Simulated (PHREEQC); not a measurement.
1.5 g of hydrous ferric oxide (600 m²/g; 0.2 weak and 0.005 strong sites per Fe, Dzombak-Morel constants, diffuse double layer) in 1 kg of water with 0.005 mol/kgw of an inert sodium salt and 0.0043 mol SrCl2, 0.0021 mol MgCl2 and 0.009 mol CuSO4, at 25 °C; the pH is set by adding NaOH or the inert anion's acid. Oxygen is held at 0.21 atm. No CO2 enters from the air. No solid was allowed to form.

Base run: PHREEQC, ion-association model, wateq4f.dat. Each further column changes one thing. The table gives Cu sorbed (%).

```tsv
pH	base	no electrostatic term (-no_edl)	background salt from 0.005 to 0.0005 mol/kgw	oxide from 1.5 to 7.5 g/kgw
4	2.2	3.2	2.2	11.7
4.67	13.1	21.3	13.2	54.6
5.33	24.2	36.6	24.1	91.4
6	28.0	38.3	27.8	99.4
6.67	28.9	38.4	28.7	99.9
7.33	28.9	38.4	28.7	100.0
8.67	25.8	38.2	25.6	98.1
9.33	20.7	35.7	20.6	87.5
10	11.5	22.5	11.5	70.9
10.67	2.8	6.2	2.8	48.3
11.33	0.7	1.0	0.7	30.9
12	0.1	0.2	0.1	22.2
```

In at least one series the solution becomes supersaturated in solids that the run did not let form, among them Celestite, Brucite, Cu(OH)2, Brochantite, Antlerite. The database's constant for dissolved Cu(OH)2 is higher than later reviews accept.
